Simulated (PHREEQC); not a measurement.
Model water analysis in mg/kgw, 25 °C, pH 7.18:

```json
[
 {"constituent": "Na", "mg/kgw": "1630"},
 {"constituent": "K", "mg/kgw": "436"},
 {"constituent": "Ca", "mg/kgw": "388"},
 {"constituent": "Mg", "mg/kgw": "310"},
 {"constituent": "Cl", "mg/kgw": "3350"},
 {"constituent": "S(6) as SO4", "mg/kgw": "1580"},
 {"constituent": "Alkalinity as HCO3", "mg/kgw": "0.11"},
 {"constituent": "Ba", "mg/kgw": "2.75"}
]
```

Valence states are taken as typed.

Computed with PHREEQC (Pitzer model, pitzer.dat).

```json
[
 {"quantity": "HCO3- (mol/kgw)", "before": "1.57e-6", "after": "6.76e-7"},
 {"quantity": "CO2 (mol/kgw)", "before": "1.74e-7", "after": "7.50e-8"},
 {"quantity": "MgOH+ (mol/kgw)", "before": "1.10e-7", "after": "1.10e-7"},
 {"quantity": "HSO4- (mol/kgw)", "before": "3.01e-8", "after": "3.01e-8"},
 {"quantity": "CO3-2 (mol/kgw)", "before": "3.60e-9", "after": "1.55e-9"},
 {"quantity": "SI of Gypsum (CaSO4:2H2O)", "before": "-0.42", "after": "-0.42"},
 {"quantity": "SI of Barite (BaSO4)", "before": "+2.15", "after": "+2.15"}
]
```

### Question
Which change was made?
(A) pH from 7.18 to 6.68 at the same alkalinity
(B) Alkalinity from 0.11 to 0.055 mg/kgw
(C) K from 436 to 218 mg/kgw
(D) temperature from 25 to 35 °C at the same typed pH

### Answer
B, Alkalinity from 0.11 to 0.055 mg/kgw

Precipitation was switched off in this run. Some of these states are supersaturated (in Barite, for instance).
